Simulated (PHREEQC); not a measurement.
Part of a PHREEQC output (ion-association model, phreeqc.dat) (species under 1e-09 mol/kgw left out):

```
Initial solution 1.

-----------------------------Solution composition------------------------------

	Elements           Molality       Moles

	Br                6.900e-04   6.900e-04
	Cd                1.700e-01   1.700e-01
	Cl                3.400e-01   3.400e-01

----------------------------Description of solution----------------------------

                                       pH  =   3.257      Charge balance
                                       pe  =   4.000
    Specific Conductance (µS/cm,  25°C)  = 11085
                        Density (g/cm³)  =   1.02385
                               Volume (L)  =   1.00720
                        Activity of water  =   0.995
                 Ionic strength (mol/kgw)  =   1.799e-01
                       Mass of water (kg)  =   1.000e+00
                 Total alkalinity (eq/kg)  =  -6.900e-04
                       Temperature (°C)  =  25.00
                  Electrical balance (eq)  =   1.112e-12
 Percent error, 100*(Cat-|An|)/(Cat+|An|)  =   0.00
                               Iterations  =  10
                                  Total H  = 1.110131e+02
                                  Total O  = 5.550622e+01

----------------------------Distribution of species----------------------------

                                               Log       Log       Log    mole V
   Species          Molality    Activity  Molality  Activity     Gamma  cm³/mol

   H+              6.901e-04   5.532e-04    -3.161    -3.257    -0.096      0.00
   H2O             5.551e+01   9.945e-01     1.744    -0.002     0.000     18.07
Br            6.900e-04
   CdBr+           3.544e-04   2.662e-04    -3.450    -3.575    -0.124     (0)
   Br-             3.349e-04   2.357e-04    -3.475    -3.628    -0.153     24.91
   CdBr2           3.232e-07   3.369e-07    -6.490    -6.472     0.018     (0)
Cd            1.700e-01
   CdCl+           1.069e-01   8.027e-02    -0.971    -1.095    -0.124      7.43
   CdCl2           3.535e-02   3.684e-02    -1.452    -1.434     0.018     23.14
   Cd+2            2.400e-02   7.634e-03    -1.620    -2.117    -0.498    -17.92
   CdCl3-          3.408e-03   2.559e-03    -2.467    -2.592    -0.124     69.69
   CdBr+           3.544e-04   2.662e-04    -3.450    -3.575    -0.124     (0)
   CdBr2           3.232e-07   3.369e-07    -6.490    -6.472     0.018     (0)
   CdOHCl          5.718e-08   5.960e-08    -7.243    -7.225     0.018     (0)
   CdOH+           1.520e-09   1.141e-09    -8.818    -8.943    -0.124     (0)
Cl            3.400e-01
   Cl-             1.522e-01   1.101e-01    -0.818    -0.958    -0.141     18.44
   CdCl+           1.069e-01   8.027e-02    -0.971    -1.095    -0.124      7.43
   CdCl2           3.535e-02   3.684e-02    -1.452    -1.434     0.018     23.14
   CdCl3-          3.408e-03   2.559e-03    -2.467    -2.592    -0.124     69.69
   CdOHCl          5.718e-08   5.960e-08    -7.243    -7.225     0.018     (0)

------------------------------Saturation indices-------------------------------

  Phase               SI** log IAP   log K(298 K,   1 atm)

  Cd(OH)2          -9.26      4.39   13.65  Cd(OH)2
  H2(g)           -14.56    -17.66   -3.10  H2
  H2O(g)           -1.51     -0.00    1.50  H2O
  O2(g)           -54.16    -57.06   -2.89  O2

**For a gas, SI = log10(fugacity). Fugacity = pressure * phi / 1 atm.
  For ideal gases, phi = 1.
```

### Question
What share of the Br does its main species hold, and what mean charge does dissolved Br carry?

### Answer
CdBr+ holds 51 % of the Br; over all its species the charge per Br is 0.03.

Precipitation was switched off in this run. Rows of some solids may be left out of the saturation table. The pe isn't typed and stays at its default of 4, so the indices of metals, sulfur and redox gases mean little. The printed conductance leaves out ions that have no diffusion coefficient in the database.
